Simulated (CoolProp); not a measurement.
The fluid at 465.64 K and 0.794 MPa flows at 0.055 m/s in a round tube of 4.6 mm bore and 1.5 µm roughness, fully developed (64/Re and Nu = 3.66 if laminar; Colebrook and Gnielinski if turbulent). The same conditions are run with several fluids, on thermodynamics alone (safety and materials aside).

Computed with CoolProp (reference Helmholtz-energy equation of state of each fluid (CHF3 (R23): Penoncello 2003; propylene: Lemmon 2013; R22: Kamei 1995; n-butane: Bücker 2006; sulfur hexafluoride: Guder 2009)).

Rank CHF3 (R23), propylene, R22, n-butane, sulfur hexafluoride by Reynolds number, highest first.

sulfur hexafluoride (340), n-butane (274), R22 (217), propylene (167), CHF3 (R23) (165)

```json
[
 {"fluid": "CHF3 (R23)", "Darcy friction factor": "0.388", "pressure drop (Pa/m)": "1.85", "heat-transfer coefficient (W/(m² K))": "18.6", "mass flow (kg/h)": "0.0478"},
 {"fluid": "propylene", "Darcy friction factor": "0.383", "pressure drop (Pa/m)": "1.12", "heat-transfer coefficient (W/(m² K))": "31.0", "mass flow (kg/h)": "0.0292"},
 {"fluid": "R22", "Darcy friction factor": "0.295", "pressure drop (Pa/m)": "1.76", "heat-transfer coefficient (W/(m² K))": "19.6", "mass flow (kg/h)": "0.0598"},
 {"fluid": "n-butane", "Darcy friction factor": "0.234", "pressure drop (Pa/m)": "0.967", "heat-transfer coefficient (W/(m² K))": "30.5", "mass flow (kg/h)": "0.0414"},
 {"fluid": "sulfur hexafluoride", "Darcy friction factor": "0.188", "pressure drop (Pa/m)": "1.89", "heat-transfer coefficient (W/(m² K))": "20.7", "mass flow (kg/h)": "0.100"}
]
```

Transport values come from each fluid's own correlations; those of propylene, R22 are estimates that may be off by 10 % or more.
